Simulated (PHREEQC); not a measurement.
PHREEQC input (ion-association model, phreeqc.dat):

```
SOLUTION 1
  temp 25
  units mmol/kgw
  pH 7 charge
  S(6) 44
  Zn 41
  Cl 0.31
  K 0.31
  Mn(2) 3
END
```

Output (species under 1e-12 mol/kgw left out):

```
Initial solution 1.

-----------------------------Solution composition------------------------------

	Elements           Molality       Moles

	Cl                3.100e-04   3.100e-04
	K                 3.100e-04   3.100e-04
	Mn(2)             3.000e-03   3.000e-03
	S(6)              4.400e-02   4.400e-02
	Zn                4.100e-02   4.100e-02

----------------------------Description of solution----------------------------

                                       pH  =   5.631      Charge balance
                                       pe  =   4.000
    Specific Conductance (µS/cm,  25°C)  = 4266
                        Density (g/cm³)  =   1.00403
                               Volume (L)  =   1.00306
                        Activity of water  =   0.999
                 Ionic strength (mol/kgw)  =   9.766e-02
                       Mass of water (kg)  =   1.000e+00
                 Total alkalinity (eq/kg)  =   1.414e-15
                       Temperature (°C)  =  25.00
                  Electrical balance (eq)  =   1.199e-11
 Percent error, 100*(Cat-|An|)/(Cat+|An|)  =   0.00
                               Iterations  =  12
                                  Total H  = 1.110124e+02
                                  Total O  = 5.568222e+01

----------------------------Distribution of species----------------------------

                                               Log       Log       Log    mole V
   Species          Molality    Activity  Molality  Activity     Gamma  cm³/mol

   H+              2.828e-06   2.337e-06    -5.549    -5.631    -0.083      0.00
   OH-             5.668e-09   4.327e-09    -8.247    -8.364    -0.117     -3.74
   H2O             5.551e+01   9.989e-01     1.744    -0.000     0.000     18.07
Cl            3.100e-04
   Cl-             3.022e-04   2.322e-04    -3.520    -3.634    -0.114     18.34
   ZnCl+           6.889e-06   5.311e-06    -5.162    -5.275    -0.113    -14.07
   MnCl+           9.303e-07   7.300e-07    -6.031    -6.137    -0.105     -2.92
   ZnOHCl          2.731e-08   2.793e-08    -7.564    -7.554     0.010     (0)
   ZnCl2           1.262e-09   1.291e-09    -8.899    -8.889     0.010    102.03
   MnCl2           7.233e-11   7.397e-11   -10.141   -10.131     0.010     85.89
K             3.100e-04
   K+              2.938e-04   2.251e-04    -3.532    -3.648    -0.116      9.24
   KSO4-           1.618e-05   1.278e-05    -4.791    -4.894    -0.103     34.37
Mn(2)         3.000e-03
   Mn+2            1.915e-03   7.718e-04    -2.718    -3.112    -0.395    -18.18
   MnSO4           1.085e-03   1.109e-03    -2.965    -2.955     0.010     22.54
   MnCl+           9.303e-07   7.300e-07    -6.031    -6.137    -0.105     -2.92
   MnOH+           1.081e-08   8.482e-09    -7.966    -8.072    -0.105     (0)
   MnCl2           7.233e-11   7.397e-11   -10.141   -10.131     0.010     85.89
S(6)          4.400e-02
   SO4-2           2.151e-02   8.081e-03    -1.667    -2.093    -0.425     15.57
   ZnSO4           1.574e-02   1.610e-02    -1.803    -1.793     0.010     21.71
   Zn(SO4)2-2      2.821e-03   1.058e-03    -2.550    -2.976    -0.426    -11.36
   MnSO4           1.085e-03   1.109e-03    -2.965    -2.955     0.010     22.54
   KSO4-           1.618e-05   1.278e-05    -4.791    -4.894    -0.103     34.37
   HSO4-           2.346e-06   1.836e-06    -5.630    -5.736    -0.106     40.53
Zn            4.100e-02
   Zn+2            2.242e-02   8.500e-03    -1.649    -2.071    -0.421    -24.69
   ZnSO4           1.574e-02   1.610e-02    -1.803    -1.793     0.010     21.71
   Zn(SO4)2-2      2.821e-03   1.058e-03    -2.550    -2.976    -0.426    -11.36
   ZnCl+           6.889e-06   5.311e-06    -5.162    -5.275    -0.113    -14.07
   ZnOH+           5.091e-06   3.984e-06    -5.293    -5.400    -0.106     (0)
   ZnOHCl          2.731e-08   2.793e-08    -7.564    -7.554     0.010     (0)
   Zn(OH)2         1.912e-08   1.956e-08    -7.718    -7.709     0.010     (0)
   ZnCl2           1.262e-09   1.291e-09    -8.899    -8.889     0.010    102.03

------------------------------Saturation indices-------------------------------

  Phase               SI** log IAP   log K(298 K,   1 atm)

  H2(g)           -19.31    -22.41   -3.10  H2
  H2O(g)           -1.50     -0.00    1.50  H2O
  Hausmannite     -17.32     43.71   61.03  Mn3O4
  Manganite        -7.56     17.78   25.34  MnOOH
  O2(g)           -44.66    -47.56   -2.89  O2
  Pyrochroite      -7.05      8.15   15.20  Mn(OH)2
  Pyrolusite      -13.97     27.41   41.38  MnO2:H2O
  Sylvite          -8.18     -7.28    0.90  KCl
  Zn(OH)2(e)       -2.31      9.19   11.50  Zn(OH)2

**For a gas, SI = log10(fugacity). Fugacity = pressure * phi / 1 atm.
  For ideal gases, phi = 1.
```

No solid was allowed to form. Rows of some solids may be left out of the saturation table. The pe isn't typed and stays at its default of 4, so the indices of metals, sulfur and redox gases mean little. The printed conductance leaves out ions that have no diffusion coefficient in the database.
